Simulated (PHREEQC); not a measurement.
A solution holds 0.061 mol NH4HF2, 0.003 mol H2SiF6, 0.00016 mol H3AsO4 and 0.018 mol HCl per kg of water, at 20 °C. Closed to the air; pH follows from the charge balance.

Model: ion-association model, wateq4f.dat, run in PHREEQC.

Each row changes one thing in this solution. This is a speciation only: nothing precipitates in the calculation.

```json
[
 {"case": "as made", "pH": "2.79", "ionic strength (mol/kgw)": "0.0659", "HF (mol/kgw)": "0.0563", "F- (mol/kgw)": "0.0321", "H2F2 (mol/kgw)": "0.0100", "HF2- (mol/kgw)": "0.00675", "SI of Quartz (SiO2)": "-8.51"},
 {"case": "NH4HF2 from 0.061 to 0.0549 mol/kgw", "pH": "2.75", "ionic strength (mol/kgw)": "0.0600", "HF (mol/kgw)": "0.0534", "F- (mol/kgw)": "0.0274", "H2F2 (mol/kgw)": "0.00901", "HF2- (mol/kgw)": "0.00547", "SI of Quartz (SiO2)": "-8.28"},
 {"case": "H3AsO4 from 0.00016 to 1.6e-05 mol/kgw", "pH": "2.79", "ionic strength (mol/kgw)": "0.0659", "HF (mol/kgw)": "0.0563", "F- (mol/kgw)": "0.0322", "H2F2 (mol/kgw)": "0.0100", "HF2- (mol/kgw)": "0.00676", "SI of Quartz (SiO2)": "-8.51"},
 {"case": "HCl left out", "pH": "3.06", "ionic strength (mol/kgw)": "0.0650", "HF (mol/kgw)": "0.0452", "F- (mol/kgw)": "0.0478", "H2F2 (mol/kgw)": "0.00644", "HF2- (mol/kgw)": "0.00807", "SI of Quartz (SiO2)": "-8.47"},
 {"case": "0.0041 mol/kgw Na2CO3 added", "pH": "2.91", "ionic strength (mol/kgw)": "0.0736", "HF (mol/kgw)": "0.0513", "F- (mol/kgw)": "0.0389", "H2F2 (mol/kgw)": "0.00834", "HF2- (mol/kgw)": "0.00748", "SI of Quartz (SiO2)": "-8.53"}
]
```

wateq4f.dat counts part of the HF as a dimer, H2F2, which phreeqc.dat doesn't know; its constant is uncertain. SiF6-2 is the database's only silicon fluoride.
